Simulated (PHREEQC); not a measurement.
Solution (25 °C): 1.7 mol/kgw MgCl2, 0.037 mol/kgw Na2SO4 and 0.22 mol/kgw LiCl. It is in equilibrium with CO2 at log p = -2 (atm). Otherwise closed; pH follows from the charge balance.

Equilibrium calculation in PHREEQC: Pitzer model, pitzer.dat.

**Question.** Give the saturation index SI = log(IAP/K) of Bischofite (MgCl2:6H2O), Epsomite (MgSO4:7H2O), Halite (NaCl), Thenardite (Na2SO4), Kieserite (MgSO4:H2O), before anything precipitates. Which could form?

**Answer.** Bischofite -3.73; Epsomite -1.62; Halite -2.15; Thenardite -5.10; Kieserite -2.82. All of them are undersaturated. (pH 4.36.)

In brines, pH and single-ion activities rest on the MacInnes convention.

A positive SI says that a solid can form, not how fast.
